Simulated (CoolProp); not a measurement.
The fluid at 293.15 K and 0.31 MPa flows at 8.7 m/s in a round tube of 50 mm bore and 15 µm roughness, fully developed (64/Re and Nu = 3.66 if laminar; Colebrook and Gnielinski if turbulent). The same conditions are run with several fluids, on thermodynamics alone (safety and materials aside).

Computed with CoolProp (reference Helmholtz-energy equation of state of each fluid (C2F6 (R116): Lemmon 2006; R134a: Tillner-Roth 1994; nitrogen: Span 2000; R13: Platzer 1990; R1234yf: Lemmon 2022)). The equations of Platzer and Polt are older, rougher fits.

Q: Rank C2F6 (R116), R134a, nitrogen, R13, R1234yf by Reynolds number, highest first.

A: C2F6 (R116) (570000), R1234yf (559000), R134a (525000), R13 (421000), nitrogen (88100)

| fluid | Darcy friction factor | pressure drop (Pa/m) | heat-transfer coefficient (W/(m² K)) | mass flow (kg/h) |
|---|---|---|---|---|
| C2F6 (R116) | 0.0161 | 222 | 276 | 1120 |
| R134a | 0.0162 | 171 | 240 | 858 |
| nitrogen | 0.0199 | 53.6 | 90.9 | 219 |
| R13 | 0.0165 | 171 | 177 | 842 |
| R1234yf | 0.0162 | 192 | 273 | 964 |

Transport values come from each fluid's own correlations; those of C2F6 (R116), R134a, R13, R1234yf are estimates that may be off by 10 % or more.
